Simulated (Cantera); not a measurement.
Feed: 1 mol acetone, 0.083 mol CO₂, 20 mol H₂, equilibrated at 2102 °C and 0.100 bar.

Method: chemical equilibrium by Gibbs-energy minimisation in Cantera with the NASA 1993 tables (ideal gas, pure condensed phases). Candidate condensed phases: C, C₆H₆, C₇H₈, C₈H₁₈, H₂O; 110 gas species. The feed counts by its element totals alone. Rates play no part.

Base state: H₂ 0.905, CO 0.0472, H 0.0424, C₂H₂ (acetylene) 0.00562, CH₄ 1.52e-5, C₄H₂ 1.43e-5, C₂H 1.43e-5, CH₃ 1.32e-5 (mole fractions); condensed: C(graphite).

What changes in the equilibrium state with this change: temperature from 2102 °C to 652 °C?


```csv
species,before,after
H₂,0.905,0.931
CO,0.0472,0.0425
CH₄,1.52e-5,0.0197
H,0.0424,<1e-9
C₂H₂ (acetylene),0.00562,<1e-9
CO₂,1.29e-9,0.000544
H₂O,1.44e-7,0.00589
C₄H₂,1.43e-5,<1e-9
"C(graphite), mol",1.64,1.60
```

What changes in the equilibrium state with this change: temperature from 2102 °C to 802 °C?


```tsv
species	before	after
H₂	0.905	0.948
CO	0.0472	0.0478
CH₄	1.52e-5	0.00405
H	0.0424	4.52e-8
C₂H₂ (acetylene)	0.00562	7.13e-9
CO₂	1.29e-9	3.11e-5
C₄H₂	1.43e-5	<1e-9
C(graphite), mol	1.64	1.83
```

What changes in the equilibrium state with this change: acetone replaced by CH₃OH?


```csv
species,before,after
H₂,0.905,0.908
CO,0.0472,0.0459
H,0.0424,0.0425
C₂H₂ (acetylene),0.00562,<1e-9
H₂O,1.44e-7,0.00346
OH,1.20e-9,2.88e-5
CO₂,1.29e-9,3.00e-5
CH₄,1.52e-5,<1e-9
C₄H₂,1.43e-5,<1e-9
C₂H,1.43e-5,<1e-9
"C(graphite), mol",1.64,0
```
